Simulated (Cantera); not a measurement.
Input: 1 mol TiN, 0.16 mol O2, 0.53 mol N2, held at 13.3 mbar.

Cantera equilibrium calculation (NASA polynomials, part measured and part estimated; ideal gas, pure solids and liquids). Candidate condensed phases: Ti, TiN, TiO, TiO2, Ti2O3, Ti3O5, Ti4O7; 12 gas species. Mutual solubility and eutectic melting of coexisting phases are not modelled. TiN: taken at fixed stoichiometry. Condensed phases not in the tables: Magnéli phases beyond Ti4O7. The numbers say what is thermodynamically allowed, not how fast it happens. All values below are at 900 °C.

Base state: N2 1.00 (mole fractions); condensed: TiN(s) + Ti4O7(s).

Task: What changes in the equilibrium state with this change: TiN replaced by BN?

Result: 
| species | before | after |
|---|---|---|
| N2 | 1.00 | 1.00 |
| TiN(s), mol | 0.817 | 0 |
| Ti4O7(s), mol | 0.0457 | 0 |
| BN(s), mol | 0 | 0.787 |
| B2O3(l), mol | 0 | 0.107 |
Further candidate phases: B, BN, B2O3.

Task: What changes in the equilibrium state with this change: TiN replaced by AlN?

Result: 
```
species        before  after
-------------  ------  -----
N2               1.00   1.00
TiN(s), mol     0.817      0
Ti4O7(s), mol  0.0457      0
AlN(s), mol         0  0.787
Al2O3(s), mol       0  0.107
```
Further candidate phases: Al, AlN, Al2O3.
